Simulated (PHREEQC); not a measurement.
PHREEQC input (ion-association model, wateq4f.dat):

```
SOLUTION 1
  temp 19
  units mol/kgw
  pH 7 charge
  F 0.0722
  N(-3) 0.0006
  Si 0.00011
  C(4) 1 CO2(g) -3.4
END
```

Output:

```
Initial solution 1.

-----------------------------Solution composition------------------------------

	Elements           Molality       Moles

	C(4)              1.604e-05   1.604e-05  Equilibrium with CO2(g)
	F                 7.220e-02   7.220e-02
	N(-3)             6.000e-04   6.000e-04
	Si                1.100e-04   1.100e-04

----------------------------Description of solution----------------------------

                                       pH  =   2.197      Charge balance
                                       pe  =   4.000
                        Activity of water  =   0.999
                 Ionic strength (mol/kgw)  =   7.597e-03
                       Mass of water (kg)  =   1.000e+00
                 Total alkalinity (eq/kg)  =  -7.160e-02
                       Total CO2 (mol/kg)  =   1.604e-05
                       Temperature (°C)  =  19.00
                  Electrical balance (eq)  =  -2.845e-15
 Percent error, 100*(Cat-|An|)/(Cat+|An|)  =  -0.00
                               Iterations  =  23
                                  Total H  = 1.110860e+02
                                  Total O  = 5.550625e+01

----------------------------Distribution of species----------------------------

                                               Log       Log       Log    mole V
   Species          Molality    Activity  Molality  Activity     Gamma  cm³/mol

   H+              6.887e-03   6.354e-03    -2.162    -2.197    -0.035      0.00
   OH-             1.080e-12   9.851e-13   -11.967   -12.007    -0.040     (0)
   H2O             5.551e+01   9.988e-01     1.744    -0.001     0.000     18.04
C(4)          1.604e-05
   CO2             1.604e-05   1.607e-05    -4.795    -4.794     0.001     (0)
   HCO3-           1.127e-09   1.032e-09    -8.948    -8.986    -0.038     (0)
   CO3-2           9.497e-18   6.684e-18   -17.022   -17.175    -0.153     (0)
F             7.220e-02
   HF              4.818e-02   4.827e-02    -1.317    -1.316     0.001     (0)
   H2F2            7.502e-03   7.515e-03    -2.125    -2.124     0.001     (0)
   F-              6.179e-03   5.636e-03    -2.209    -2.249    -0.040     (0)
   HF2-            1.087e-03   9.917e-04    -2.964    -3.004    -0.040     (0)
   SiF6-2          1.100e-04   7.715e-05    -3.959    -4.113    -0.154     (0)
H(0)          6.064e-16
   H2              3.032e-16   3.037e-16   -15.518   -15.517     0.001     (0)
N(-3)         6.000e-04
   NH4+            6.000e-04   5.481e-04    -3.222    -3.261    -0.039     (0)
   NH3             3.189e-11   3.189e-11   -10.496   -10.496     0.000     (0)
O(0)          0.000e+00
   O2              0.000e+00   0.000e+00   -63.323   -63.322     0.001     (0)
Si            1.100e-04
   SiF6-2          1.100e-04   7.715e-05    -3.959    -4.113    -0.154     (0)
   H4SiO4          5.521e-13   5.531e-13   -12.258   -12.257     0.001     (0)
   H3SiO4-         1.131e-20   1.033e-20   -19.946   -19.986    -0.039     (0)
   H2SiO4-2        1.048e-31   7.378e-32   -30.980   -31.132    -0.153     (0)

------------------------------Saturation indices-------------------------------

  Phase               SI** log IAP   log K(292 K,   1 atm)

  Chalcedony       -8.63    -12.26   -3.62  SiO2
  CO2(g)           -3.40     -4.79   -1.39  CO2
  Cristobalite     -8.59    -12.26   -3.67  SiO2
  H2(g)           -12.39    -15.52   -3.12  H2
  H2O(g)           -1.67     -0.00    1.67  H2O
  NH3(g)          -12.39    -10.50    1.89  NH3
  O2(g)           -60.48    -63.32   -2.85  O2
  Quartz           -8.19    -12.26   -4.07  SiO2
  Silicagel        -9.17    -12.26   -3.08  SiO2
  SiO2(a)          -9.49    -12.26   -2.76  SiO2

**For a gas, SI = log10(fugacity). Fugacity = pressure * phi / 1 atm.
  For ideal gases, phi = 1.
```

No solid was allowed to form. wateq4f.dat counts part of the HF as a dimer, H2F2, which phreeqc.dat doesn't know; its constant is uncertain. SiF6-2 is the database's only silicon fluoride. Rows of some solids may be left out of the saturation table. The pe isn't typed and stays at its default of 4, so the indices of metals, sulfur and redox gases mean little.
